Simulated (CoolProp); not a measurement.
CF3OCH3 (HFE-143m) along the isotherm 394.2 K: fugacity coefficient from the reference equation and from simpler models built on Tc = 377.9 K, pc = 3645 kPa, ω = 0.289; each cubic takes its own stable root.

The numbers come from the reference Helmholtz-energy equation of state, Akasaka 2012 in CoolProp.

```json
[
 {"p (kPa)": "456", "phase": "gas", "reference": "0.9605", "van der Waals": "0.9666", "Redlich-Kwong": "0.9626", "Soave-Redlich-Kwong": "0.9634", "Peng-Robinson": "0.9590"},
 {"p (kPa)": "911", "phase": "gas", "reference": "0.9218", "van der Waals": "0.9334", "Redlich-Kwong": "0.9258", "Soave-Redlich-Kwong": "0.9275", "Peng-Robinson": "0.9191"},
 {"p (kPa)": "1370", "phase": "gas", "reference": "0.8835", "van der Waals": "0.9001", "Redlich-Kwong": "0.8891", "Soave-Redlich-Kwong": "___", "Peng-Robinson": "0.8798"},
 {"p (kPa)": "1820", "phase": "gas", "reference": "0.8464", "van der Waals": "___", "Redlich-Kwong": "0.8536", "Soave-Redlich-Kwong": "0.8572", "Peng-Robinson": "0.8421"},
 {"p (kPa)": "2280", "phase": "gas", "reference": "0.8090", "van der Waals": "0.8339", "Redlich-Kwong": "0.8177", "Soave-Redlich-Kwong": "0.8221", "Peng-Robinson": "0.8042"},
 {"p (kPa)": "2730", "phase": "gas", "reference": "0.7729", "van der Waals": "0.8009", "Redlich-Kwong": "0.7827", "Soave-Redlich-Kwong": "___", "Peng-Robinson": "0.7679"},
 {"p (kPa)": "3190", "phase": "gas", "reference": "0.7361", "van der Waals": "0.7665", "Redlich-Kwong": "0.7470", "Soave-Redlich-Kwong": "0.7535", "Peng-Robinson": "0.7312"},
 {"p (kPa)": "3640", "phase": "gas", "reference": "0.7002", "van der Waals": "0.7319", "Redlich-Kwong": "0.7117", "Soave-Redlich-Kwong": "0.7195", "Peng-Robinson": "0.6957"},
 {"p (kPa)": "4100", "phase": "supercritical", "reference": "0.6631", "van der Waals": "0.6942", "Redlich-Kwong": "0.6747", "Soave-Redlich-Kwong": "0.6843", "Peng-Robinson": "0.6593"},
 {"p (kPa)": "4560", "phase": "supercritical", "reference": "0.6251", "van der Waals": "0.6523", "Redlich-Kwong": "0.6360", "Soave-Redlich-Kwong": "0.6482", "Peng-Robinson": "0.6227"},
 {"p (kPa)": "5010", "phase": "supercritical", "reference": "0.5876", "van der Waals": "0.6144", "Redlich-Kwong": "0.5987", "Soave-Redlich-Kwong": "___", "Peng-Robinson": "0.5874"},
 {"p (kPa)": "5470", "phase": "supercritical", "reference": "0.5520", "van der Waals": "0.5811", "Redlich-Kwong": "0.5649", "Soave-Redlich-Kwong": "0.5798", "Peng-Robinson": "0.5543"}
]
```

Task: Complete the blanks.

Result: 
- 1370, Soave-Redlich-Kwong: 0.8918
- 1820, van der Waals: 0.8674
- 2730, Soave-Redlich-Kwong: 0.7881
- 5010, Soave-Redlich-Kwong: 0.6129
